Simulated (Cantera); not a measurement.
## Reactions in the system B-H-N-O

Standard-state values (1 bar) from the NASA 1993 polynomials, evaluated with Cantera. Values are per mole of reaction as written; species without (g) are pure solids or liquids, kept so even where they would boil at 1 bar.

H2(g) + 2 BN + 6 O(g) ⇌ 2 HBO2(g) + 2 NO(g)

| T (K) | ΔH° (kJ) | ΔS° (J/K) | ΔG° (kJ) | log10 K |
|---|---|---|---|---|
| 1523 | -1988.0 | -305.0 | -1523.5 | 52.25 |
| 1598 | -1990.7 | -306.7 | -1500.6 | 49.05 |
| 1673 | -1993.3 | -308.3 | -1477.5 | 46.13 |
| 1748 | -1995.9 | -309.8 | -1454.3 | 43.46 |
| 1823 | -1998.4 | -311.2 | -1431.0 | 41.00 |
| 1898 | -2000.8 | -312.5 | -1407.7 | 38.74 |

2 N2O(g) + 3 B ⇌ 3 BN + NO2(g)

| T (K) | ΔH° (kJ) | ΔS° (J/K) | ΔG° (kJ) | log10 K |
|---|---|---|---|---|
| 1523 | -886.0 | -182.8 | -607.7 | 20.84 |
| 1598 | -886.0 | -182.7 | -593.9 | 19.41 |
| 1673 | -886.0 | -182.8 | -580.2 | 18.12 |
| 1748 | -886.1 | -182.8 | -566.5 | 16.93 |
| 1823 | -886.2 | -182.9 | -552.8 | 15.84 |
| 1898 | -886.3 | -182.9 | -539.1 | 14.84 |
